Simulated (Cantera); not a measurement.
Feed: 1 mol Ti(NMe₂)₄, 0.31 mol O₂, 24 mol H₂, equilibrated at 240 Pa.

Cantera equilibrium calculation (NASA polynomials, part measured and part estimated; ideal gas, pure solids and liquids). Candidate condensed phases: C, C₆H₆, C₇H₈, C₈H₁₈, H₂O, Ti, TiC, TiN, TiO, TiO₂, Ti₂O₃, Ti₃O₅, Ti₄O₇; 139 gas species. The feed counts by its element totals alone. TiC: taken at fixed stoichiometry. Equilibrium is a limit: real reactors are often held back by kinetics, nucleation or transport.

Task: At 1275 °C, list the 6 most abundant gas species with their mole fractions, and the condensed phases.

Result: H₂ 0.931, N₂ 0.0516, CO 0.0160, H 0.000607, HCN 0.000322, C₂H₂ (acetylene) 1.46e-5. Condensed: C(graphite) + TiC(s).
